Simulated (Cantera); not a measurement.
What does this Cantera script print?

```python
import numpy as np
import cantera as ct

gas_names = [...]  # 91 gases of nasa_gas.yaml made of C, Cl, H
cond_names = """
    C(gr) C6H6(L) C7H8(L) C8H18(L),n-octa
""".split()


# ... load() reads the species with a 1 bar reference pressure and builds the phases ...
atoms = {
    'CCl4': {'C': 1, 'CL': 4},
    'H2': {'H': 2},
}
top_T = {'C(gr)': 4500}  # K; cautious upper limits of use, not melting points


# ... equilibrate(T, P, feed) seeds the gas with the atoms and calls Mixture.equilibrate('TP', solver="vcs", rtol=1e-11, max_steps=5000) ...
results = []
feed = {'CCl4': 1, 'H2': 0.24}  # mol
P = 100000  # Pa
for T in [825, 1025, 1225, 1425, 1625, 1825, 2025, 2225, 2425, 2625, 2825]:
    mix = equilibrate(T, P, feed)
    results.append((T, P, feed, dict(zip(mix.species_names, mix.species_moles))))

top = {s: max(r[3][s] / sum(r[3][g] for g in gas_names) for r in results) for s in gas_names}
cols = sorted((s for s in top if top[s] > 1e-06), key=lambda s: -top[s])[:8]
seen = [c for c in cond_names if any(r[3].get(c, 0) > 1e-12 for r in results)]
print("log10 of partial pressures in bar; condensed amounts in mol")
print(f"{'T/K':>10s}" + "".join(f"{s[:9]:>10s}" for s in cols + seen))
for T, P, feed, n in results:
    ng = sum(n[g] for g in gas_names)
    print(f"{T:10.4g}" + "".join(f"{np.log10(max(n[s] / ng * P / 1e5, 1e-99)):10.3f}" for s in cols)
          + "".join(f"{n.get(c, 0):10.4g}" for c in seen))
```

It prints:

```
log10 of partial pressures in bar; condensed amounts in mol
       T/K        CL       CL2       HCL      CCL4         H     C2CL2     C2HCL        H2     C(gr)
       825    -4.850    -0.131    -0.653    -1.427   -17.996   -11.246   -17.571   -13.791    0.9192
      1025    -3.306    -0.107    -0.668    -2.493   -14.119    -8.586   -13.787   -11.517    0.9928
      1225    -2.268    -0.108    -0.670    -3.230   -11.479    -6.811   -11.232    -9.946    0.9987
      1425    -1.524    -0.120    -0.675    -3.774    -9.571    -5.546    -9.399    -8.809    0.9996
      1625    -0.976    -0.160    -0.693    -4.239    -8.123    -4.625    -8.033    -7.944    0.9997
      1825    -0.580    -0.259    -0.730    -4.733    -6.981    -3.974    -6.992    -7.249    0.9993
      2025    -0.316    -0.451    -0.789    -5.349    -6.033    -3.566    -6.187    -6.635    0.9983
      2225    -0.169    -0.746    -0.849    -6.129    -5.197    -3.371    -5.540    -6.017    0.9969
      2425    -0.101    -1.106    -0.888    -7.007    -4.429    -3.324    -4.991    -5.363    0.9962
      2625    -0.075    -1.473    -0.907    -7.873    -3.732    -3.347    -4.512    -4.720     0.996
      2825    -0.064    -1.813    -0.918    -8.667    -3.114    -3.394    -4.098    -4.129    0.9952
```

Method: chemical equilibrium by Gibbs-energy minimisation in Cantera with the NASA 1993 tables (ideal gas, pure condensed phases). The tables' values for CCl are old estimates; treat these amounts as uncertain. Gases not in the tables: chlorinated aromatics.
